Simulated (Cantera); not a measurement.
## Fe2O3 + H2O (chemical vapour transport)

Feed: 1 mol Fe2O3, a varied amount of H2O, at 0.500 bar.

Equilibrium computed with Cantera from the NASA thermochemical tables; the gas is ideal and each condensed phase is pure. Candidate condensed phases: Fe, FeO, Fe(OH)2, Fe(OH)3, Fe2O3, Fe3O4, H2O; 12 gas species. Mutual solubility and eutectic melting of coexisting phases are not modelled. Kinetics and transport are ignored.

Stable condensed phases:

```
T in K \ n(H2O) in mol
         0.27 0.32 0.39 0.46 0.56 0.67 0.81 0.97  1.2  1.4
   1773     A    A    A    A    A    A    A    A    A    A
   1698     A    A    A    A    A    A    A    A    A    A
   1623     B    B    B    B    B    B    A    A    A    A
   1548     B    B    B    B    B    B    B    B    B    B
   1473     B    B    B    B    B    B    B    B    B    B
   1398     B    B    B    B    B    B    B    B    B    B
   1323     C    B    B    B    B    B    B    B    B    B
   1248     C    C    C    C    C    C    C    C    C    C
   1173     C    C    C    C    C    C    C    C    C    C
   1098     C    C    C    C    C    C    C    C    C    C
   1023     C    C    C    C    C    C    C    C    C    C
    948     C    C    C    C    C    C    C    C    C    C
    873     C    C    C    C    C    C    C    C    C    C
    798     C    C    C    C    C    C    C    C    C    C
```

A: Fe3O4; B: Fe2O3 + Fe3O4; C: Fe2O3.
